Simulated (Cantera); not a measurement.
What does this Cantera script print?

```python
import numpy as np
import cantera as ct

gas = ct.Solution("gri30.yaml")
gas.TPX = 775, 190000, {'C2H4': 1, 'O2': 4.1, 'N2': 22.6}
inlet = ct.Reservoir(gas, clone=True)
gas.equilibrate("HP")  # start burning
reactor = ct.IdealGasConstPressureReactor(gas, energy="on", clone=False)
exhaust = ct.Reservoir(gas, clone=True)
tau = [0.17, 0.073, 0.031, 0.013, 0.0057, 0.0024, 0.001, 0.00044, 0.00019, 8.1e-05][0]
for a, b in ((inlet, reactor), (reactor, exhaust)):
    ct.MassFlowController(a, b, mdot=lambda t: reactor.mass / tau)
net = ct.ReactorNet([reactor])
show = ['C2H4', 'O2', 'C2H6', 'H2O2', 'CO2', 'OH', 'CO']

rows = []
print(f"{'tau/s':>10s}{'T/K':>9s}" + "".join(f"{s:>11s}" for s in show))
for tau in [0.17, 0.073, 0.031, 0.013, 0.0057, 0.0024, 0.001, 0.00044, 0.00019, 8.1e-05]:
    net.initial_time = 0.0
    net.advance(30 * tau)
    before = gas.X
    net.advance(40 * tau)
    drift = np.max(np.abs(gas.X - before) / (gas.X + 1e-9))
    rows.append([gas.T, *gas[show].X, drift])
    print(f"{tau:10.3e}{gas.T:9.1f}" + "".join(f"{x:11.3e}" for x in gas[show].X))
```

Output:

```
     tau/s      T/K       C2H4         O2       C2H6       H2O2        CO2         OH         CO
 1.700e-01   2053.6  1.068e-06  3.942e-02  1.132e-13  4.844e-08  7.132e-02  1.476e-03  8.046e-04
 7.300e-02   2050.1  2.106e-06  3.960e-02  3.741e-13  5.445e-08  7.101e-02  1.686e-03  1.092e-03
 3.100e-02   2043.1  3.886e-06  3.984e-02  1.234e-12  6.606e-08  7.042e-02  2.028e-03  1.640e-03
 1.300e-02   2030.7  6.810e-06  4.021e-02  3.930e-12  8.600e-08  6.937e-02  2.516e-03  2.608e-03
 5.700e-03   2012.0  1.126e-05  4.078e-02  1.132e-11  1.146e-07  6.781e-02  3.088e-03  4.056e-03
 2.400e-03   1982.9  1.899e-05  4.170e-02  3.410e-11  1.575e-07  6.542e-02  3.750e-03  6.269e-03
 1.000e-03   1941.7  3.294e-05  4.307e-02  1.095e-10  2.193e-07  6.209e-02  4.396e-03  9.325e-03
 4.400e-04   1891.1  5.790e-05  4.487e-02  3.651e-10  3.023e-07  5.804e-02  4.865e-03  1.302e-02
 1.900e-04   1826.8  1.122e-04  4.756e-02  1.507e-09  4.277e-07  5.260e-02  5.069e-03  1.794e-02
 8.100e-05   1745.6  2.574e-04  5.220e-02  8.968e-09  6.290e-07  4.446e-02  4.815e-03  2.519e-02
```

Model: GRI-Mech 3.0 (53 species, 325 reactions), integrated in Cantera. GRI-Mech 3.0 was tuned for natural gas; its chemistry of ethylene as a main component is partial and can be far from experiment.
